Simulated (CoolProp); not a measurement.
The fluid at 478.28 K and 0.0114 MPa is throttled through a valve to 0.00372 MPa with no heat exchange. The same conditions are run with several fluids, on thermodynamics alone (safety and materials aside).

The numbers come from the reference Helmholtz-energy equation of state of each fluid (tetradecamethylhexasiloxane (MD4M): Thol 2019; oxygen: Schmidt 1985; carbonyl sulfide: Lemmon 2006; acetone: Lemmon 2006; m-xylene: Zhou 2012) in CoolProp.

| fluid | temperature change (K) | final density (kg/m³) |
|---|---|---|
| tetradecamethylhexasiloxane (MD4M) | -0.2 | 0.432 |
| oxygen | -0.0 | 0.0299 |
| carbonyl sulfide | -0.1 | 0.0562 |
| acetone | -0.1 | 0.0544 |
| m-xylene | -0.1 | 0.0994 |

Above 300 K oxygen's equation is extrapolated.
